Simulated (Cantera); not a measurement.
Charge: 1 mol Si, 0.026 mol H₂O, 7.9 mol H₂, 0.053 mol N₂O.

These are equilibrium values from Cantera (NASA tables, ideal gas, pure condensed phases), not measurements of a reactor. Candidate condensed phases: H₂O, Si, SiO₂, Si₂N₂O, Si₃N₄; 35 gas species. Each liquid is taken as pure. Mutual solubility and eutectic melting of coexisting phases are not modelled. The tables hold silica as quartz up to 1696 K and as liquid above; real silica turns to tridymite and cristobalite and melts near 1996 K. Gases not in the tables: Si(OH)₄. Rates play no part.

Stable condensed phases, one row left out:

```
T in °C \ P in Pa
            0.10    0.60     3.6      22     130     770    4600   28000  170000 1000000
   1927        A       A       A       A       A       B       B       B       B       B
   1827        A       A       A       A       A       B       B       B       B       B
   1727        A       A       A       A       B       B       B       B       B       C
   1627        A       A       A       B       B       B       B       B       C       C
   1527        A       A       B       B       B       B       B       C       C       C
   1427        A       A       B       B       B       B       C       C       C       D
   1227        B       B       B       B       C       C       C       D       D       D
   1127        B       B       B       C       C       C       D       D       D       D
   1027        B       C       C       C       C       D       D       D       D       D
    927        C       C       C       D       D       D       D       D       D       D
    827        C       C       D       D       D       D       D       D       D       D
    727        D       D       D       D       D       D       D       D       D       D
```

A: gas only; B: Si; C: Si + Si₂N₂O; D: Si + SiO₂ + Si₂N₂O.

Q: Give the row for 1327 °C.

A: 0.10: Si; 0.60: Si; 3.6: Si; 22: Si; 130: Si; 770: Si + Si₂N₂O; 4600: Si + Si₂N₂O; 28000: Si + Si₂N₂O; 170000: Si + SiO₂ + Si₂N₂O; 1000000: Si + SiO₂ + Si₂N₂O.
